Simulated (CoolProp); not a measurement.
A single-stage vapour-compression cycle with 1-butene: evaporating at 279.15 K (dew point), condensing at 299.15 K (bubble point), superheat 5 K, subcooling 5 K, compressor efficiency 0.75, no pressure losses. Each further row changes one setting.

The numbers come from the reference Helmholtz-energy equation of state, Lemmon 2005 in CoolProp. It is a short technical equation, of lower accuracy than the large ones.

```json
[
 {"case": "as stated", "cooling COP": "10.0", "pressure ratio": "1.92", "discharge temperature (K)": "310.3", "refrigerating effect (kJ/kg)": "354", "volumetric capacity (kJ/m³)": "1420"},
 {"case": "evaporating temperature 284.15 K", "cooling COP": "13.8", "pressure ratio": "1.61", "discharge temperature (K)": "[?]", "refrigerating effect (kJ/kg)": "360", "volumetric capacity (kJ/m³)": "[?]"},
 {"case": "condensing temperature 294.15 K", "cooling COP": "13.6", "pressure ratio": "[?]", "discharge temperature (K)": "304.0", "refrigerating effect (kJ/kg)": "366", "volumetric capacity (kJ/m³)": "1470"},
 {"case": "subcooling 10 K", "cooling COP": "10.3", "pressure ratio": "1.92", "discharge temperature (K)": "310.3", "refrigerating effect (kJ/kg)": "366", "volumetric capacity (kJ/m³)": "1470"},
 {"case": "superheat 15 K", "cooling COP": "10.0", "pressure ratio": "1.92", "discharge temperature (K)": "[?]", "refrigerating effect (kJ/kg)": "[?]", "volumetric capacity (kJ/m³)": "1420"},
 {"case": "compressor efficiency 0.65", "cooling COP": "8.69", "pressure ratio": "1.92", "discharge temperature (K)": "313.5", "refrigerating effect (kJ/kg)": "354", "volumetric capacity (kJ/m³)": "1420"}
]
```

Q: Complete the blanks.

A: 
- evaporating temperature 284.15 K, discharge temperature (K): 308.5
- evaporating temperature 284.15 K, volumetric capacity (kJ/m³): 1700
- condensing temperature 294.15 K, pressure ratio: 1.64
- superheat 15 K, discharge temperature (K): 320.4
- superheat 15 K, refrigerating effect (kJ/kg): 370
